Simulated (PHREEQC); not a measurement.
PHREEQC input (Pitzer model, pitzer.dat):

```
SOLUTION 1
  temp 20
  units mol/kgw
  pH 7 charge
  S(6) 0.387
  C(4) 0.013
  Na 0.013
  Cl 0.142
  Mg 0.071
END
```

Output (species under 1e-08 mol/kgw left out):

```
Initial solution 1.

-----------------------------Solution composition------------------------------

	Elements           Molality       Moles

	C(4)              1.300e-02   1.300e-02
	Cl                1.420e-01   1.420e-01
	Mg                7.100e-02   7.100e-02
	Na                1.300e-02   1.300e-02
	S(6)              3.870e-01   3.870e-01

----------------------------Description of solution----------------------------

                                       pH  =   0.394      Charge balance
                                       pe  =   4.000
    Specific Conductance (µS/cm,  20°C)  = 123598
                        Density (g/cm³)  =   1.02839
                               Volume (L)  =   1.01671
                        Activity of water  =   0.982
                 Ionic strength (mol/kgw)  =   8.205e-01
                       Mass of water (kg)  =   1.000e+00
                 Total alkalinity (eq/kg)  =  -7.610e-01
                       Total CO2 (mol/kg)  =   1.300e-02
                       Temperature (°C)  =  20.00
                  Electrical balance (eq)  =   7.014e-10
 Percent error, 100*(Cat-|An|)/(Cat+|An|)  =   0.00
                               Iterations  =  21
                         Gamma iterations  =   5
                      Osmotic coefficient  =   0.90693
                         Density of water  =   0.99820
                                  Total H  = 1.117734e+02
                                  Total O  = 5.708022e+01

----------------------------Distribution of species----------------------------

                                                    MacInnes  MacInnes
                                MacInnes       Log       Log       Log    mole V
   Species          Molality    Activity  Molality  Activity     Gamma  cm³/mol

   H+              4.842e-01   4.033e-01    -0.315    -0.394    -0.079      0.00
   H2O             5.551e+01   9.820e-01     1.744    -0.008     0.000     18.05
C(4)          1.300e-02
   CO2             1.300e-02   1.355e-02    -1.886    -1.868     0.018     34.19
   HCO3-           3.128e-08   1.403e-08    -7.505    -7.853    -0.348     26.58
Cl            1.420e-01
   Cl-             1.420e-01   8.730e-02    -0.848    -1.059    -0.211     18.68
Mg            7.100e-02
   Mg+2            7.100e-02   2.018e-02    -1.149    -1.695    -0.546    -20.17
Na            1.300e-02
   Na+             1.300e-02   1.021e-02    -1.886    -1.991    -0.105     -0.65
S(6)          3.870e-01
   HSO4-           2.768e-01   1.929e-01    -0.558    -0.715    -0.157     40.64
   SO4-2           1.102e-01   5.763e-03    -0.958    -2.239    -1.282     18.21

------------------------------Saturation indices-------------------------------

  Phase               SI** log IAP   log K(293 K,   1 atm)

  Bischofite       -8.52     -3.86    4.65  MgCl2:6H2O
  Brucite         -18.31    -29.25  -10.94  Mg(OH)2
  Burkeite        -33.50    -34.27   -0.77  Na6CO3(SO4)2
  CO2(g)           -0.46     -1.87   -1.41  CO2
  Epsomite         -2.10     -3.99   -1.89  MgSO4:7H2O
  H2O(g)           -1.64     -0.01    1.63  H2O
  Halite           -4.62     -3.05    1.57  NaCl
  Hexahydrite      -2.43     -3.98   -1.55  MgSO4:6H2O
  Kieserite        -3.76     -3.94   -0.18  MgSO4:H2O
  Leonhardite      -3.08     -3.97   -0.89  MgSO4:4H2O
  Magnesite       -11.72    -19.54   -7.82  MgCO3
  MgCl2_2H2O      -18.81     -3.83   14.98  MgCl2:2H2O
  MgCl2_4H2O      -10.92     -3.84    7.08  MgCl2:4H2O
  Mirabilite       -4.84     -6.30   -1.46  Na2SO4:10H2O
  Nahcolite        -9.49    -20.23  -10.74  NaHCO3
  Natron          -21.08    -21.91   -0.82  Na2CO3:10H2O
  Pentahydrite     -2.69     -3.97   -1.28  MgSO4:5H2O
  Thenardite       -5.95     -6.22   -0.28  Na2SO4
  Trona           -30.69    -42.07  -11.38  Na3H(CO3)2:2H2O

**For a gas, SI = log10(fugacity). Fugacity = pressure * phi / 1 atm.
  For ideal gases, phi = 1.
```

Precipitation was switched off in this run. Complexes and solids missing from the database can't appear. Rows of some solids may be left out of the saturation table. The pe isn't typed and stays at its default of 4, so the indices of metals, sulfur and redox gases mean little.
